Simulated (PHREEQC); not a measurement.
PHREEQC input (ion-association model, phreeqc.dat):

```
SOLUTION 1
  temp 25
  units mmol/kgw
  pH 7 charge
  S(6) 14
  N(-3) 14
END
```

Output (species under 1e-12 mol/kgw left out):

```
Initial solution 1.

-----------------------------Solution composition------------------------------

	Elements           Molality       Moles

	N(-3)             1.400e-02   1.400e-02
	S(6)              1.400e-02   1.400e-02

----------------------------Description of solution----------------------------

                                       pH  =   2.078      Charge balance
                                       pe  =   4.000
    Specific Conductance (µS/cm,  25°C)  = 5183
                        Density (g/cm³)  =   0.99807
                               Volume (L)  =   1.00355
                        Activity of water  =   0.999
                 Ionic strength (mol/kgw)  =   3.162e-02
                       Mass of water (kg)  =   1.000e+00
                 Total alkalinity (eq/kg)  =  -1.400e-02
                       Temperature (°C)  =  25.00
                  Electrical balance (eq)  =   2.082e-17
 Percent error, 100*(Cat-|An|)/(Cat+|An|)  =   0.00
                               Iterations  =  10
                                  Total H  = 1.110824e+02
                                  Total O  = 5.556222e+01

----------------------------Distribution of species----------------------------

                                               Log       Log       Log    mole V
   Species          Molality    Activity  Molality  Activity     Gamma  cm³/mol

   H+              9.584e-03   8.358e-03    -2.018    -2.078    -0.059      0.00
   OH-             1.439e-12   1.210e-12   -11.842   -11.917    -0.075     -3.94
   H2O             5.551e+01   9.994e-01     1.744    -0.000     0.000     18.07
N(-3)         1.400e-02
   NH4+            1.323e-02   1.102e-02    -1.879    -1.958    -0.079     18.08
   NH4SO4-         7.719e-04   6.537e-04    -3.112    -3.185    -0.072     37.83
   NH3             7.463e-10   7.517e-10    -9.127    -9.124     0.003     24.42
S(6)          1.400e-02
   SO4-2           8.812e-03   4.603e-03    -2.055    -2.337    -0.282     15.06
   HSO4-           4.416e-03   3.740e-03    -2.355    -2.427    -0.072     40.41
   NH4SO4-         7.719e-04   6.537e-04    -3.112    -3.185    -0.072     37.83

------------------------------Saturation indices-------------------------------

  Phase               SI** log IAP   log K(298 K,   1 atm)

  H2(g)           -12.20    -15.31   -3.10  H2
  H2O(g)           -1.50     -0.00    1.50  H2O
  NH3(g)          -10.92     -9.12    1.80  NH3
  O2(g)           -58.88    -61.77   -2.89  O2

**For a gas, SI = log10(fugacity). Fugacity = pressure * phi / 1 atm.
  For ideal gases, phi = 1.
```

Precipitation was switched off in this run. Rows of some solids may be left out of the saturation table. The pe isn't typed and stays at its default of 4, so the indices of metals, sulfur and redox gases mean little.
